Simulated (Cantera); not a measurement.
A closed system holds: 1 mol Ti(OiPr)₄, 3.4 mol N₂, 77 mol H₂, at 1398 K.

Method: chemical equilibrium by Gibbs-energy minimisation in Cantera with the NASA 1993 tables (ideal gas, pure condensed phases). Candidate condensed phases: C, C₆H₆, C₇H₈, C₈H₁₈, H₂O, Ti, TiC, TiN, TiO, TiO₂, Ti₂O₃, Ti₃O₅, Ti₄O₇; 139 gas species. The feed counts by its element totals alone. TiN, TiC: taken at fixed stoichiometry. Condensed phases not in the tables: solid solutions among these carbides, nitrides and lower oxides. Kinetics and transport are ignored.

x: gas mole fraction; n: condensed amount in mol.

| P (Pa) | x H₂ | x CO | x N₂ | x CH₄ | x H | n C(graphite) | n TiC(s) | n TiN(s) |
|---|---|---|---|---|---|---|---|---|
| 10 | 0.924 | 0.0406 | 0.0345 | 3.73e-7 | 0.000455 | 6.99 | 1.00 | 0 |
| 63 | 0.925 | 0.0406 | 0.0345 | 2.35e-6 | 0.000181 | 6.99 | 1.00 | 0 |
| 400 | 0.925 | 0.0406 | 0.0345 | ? | ? | 6.99 | 1.00 | 0 |
| 2500 | 0.925 | 0.0407 | 0.0345 | ? | ? | 6.98 | 1.00 | 0 |
| 16000 | 0.929 | 0.0409 | 0.0296 | 0.000603 | 1.14e-5 | 7.93 | 0 | 1.00 |
| 100000 | 0.925 | 0.0409 | 0.0297 | 0.00374 | 4.55e-6 | 7.64 | 0 | 1.00 |

Question: What belongs in the gaps?

Answer: 
- 400, x CH₄: 1.49e-5
- 400, x H: 7.19e-5
- 2500, x CH₄: 9.34e-5
- 2500, x H: 2.88e-5
